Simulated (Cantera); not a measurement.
Input (Python, Cantera):

```python
import numpy as np
import cantera as ct

gas = ct.Solution("gri30.yaml")
gas.TPX = 548, 770000, {'C2H4': 1, 'O2': 2.31, 'N2': 8.68}
flame = ct.FreeFlame(gas, width=0.0096)
flame.set_refine_criteria(ratio=3, slope=0.08, curve=0.16)
flame.transport_model = "unity-Lewis-number"
flame.solve(loglevel=0, auto=True)
z, T = flame.grid, flame.T
thick = (T[-1] - T[0]) / np.gradient(T, z).max()
show = ['C2H4', 'O2', 'H2O', 'CH3', 'CH4', 'CO2']
print(f"laminar burning velocity  {flame.velocity[0] * 100:.3f} cm/s")
print(f"burnt temperature         {T[-1]:.1f} K")
print(f"thermal thickness         {thick * 1e3:.4f} mm")
print(f"grid points               {len(z)}")
z0 = z[flame.heat_release_rate.argmax()]
print(f"{'z/mm':>9s}{'T/K':>9s}{'u/(m/s)':>9s}" + "".join(f"{s:>11s}" for s in show))
rows = []
for k in (-3, -2, -1.5, -1, -0.5, -0.25, 0, 0.25, 0.5, 1, 2, 4, 8):
    zz = z0 + k * thick
    rows.append([k * thick, np.interp(zz, z, T), np.interp(zz, z, flame.velocity),
                 *(np.interp(zz, z, flame.X[gas.species_index(s)]) for s in show)])
    print(f"{rows[-1][0] * 1e3:9.3f}{rows[-1][1]:9.1f}{rows[-1][2]:9.3f}" + "".join(f"{x:11.3e}" for x in rows[-1][3:]))
```

Result:

```
laminar burning velocity  119.209 cm/s
burnt temperature         2496.4 K
thermal thickness         0.0393 mm
grid points               149
     z/mm      T/K  u/(m/s)       C2H4         O2        H2O        CH3        CH4        CO2
   -0.118    548.3    1.193  8.339e-02  1.926e-01  2.097e-05  1.135e-09  5.224e-07  5.690e-06
   -0.079    550.4    1.198  8.327e-02  1.924e-01  1.631e-04  1.029e-08  4.064e-06  4.427e-05
   -0.059    558.0    1.214  8.285e-02  1.917e-01  6.710e-04  5.181e-08  1.672e-05  1.821e-04
   -0.039    613.3    1.338  7.979e-02  1.861e-01  4.416e-03  5.459e-07  1.102e-04  1.200e-03
   -0.020   1037.6    2.308  5.495e-02  1.414e-01  3.479e-02  9.342e-05  8.796e-04  9.601e-03
   -0.010   1503.1    3.427  2.657e-02  9.068e-02  7.012e-02  7.158e-04  1.640e-03  2.022e-02
    0.000   1909.6    4.453  5.973e-03  4.628e-02  1.007e-01  9.661e-04  1.248e-03  3.256e-02
    0.010   2141.7    5.031  5.215e-04  2.128e-02  1.155e-01  4.439e-04  3.825e-04  4.399e-02
    0.020   2238.8    5.256  2.217e-05  1.077e-02  1.197e-01  9.450e-05  6.637e-05  5.306e-02
    0.039   2313.4    5.408  2.951e-08  5.012e-03  1.207e-01  2.135e-06  1.349e-06  6.289e-02
    0.079   2382.5    5.540  2.379e-12  2.602e-03  1.232e-01  3.397e-09  1.985e-09  6.839e-02
    0.157   2438.3    5.645  5.257e-16  1.220e-03  1.269e-01  2.485e-12  1.228e-12  7.086e-02
    0.314   2473.0    5.710  4.127e-19  4.995e-04  1.295e-01  1.406e-12  8.287e-13  7.214e-02
```

Detailed kinetics in Cantera: GRI-Mech 3.0 (53 species, 325 reactions). GRI-Mech 3.0 was tuned for natural gas; its chemistry of ethylene as a main component is partial and can be far from experiment. Unity Lewis numbers drop preferential diffusion, which matters most where H2 and H carry the flame. Burning velocities carry a grid error of a few per cent, more on coarse grids.
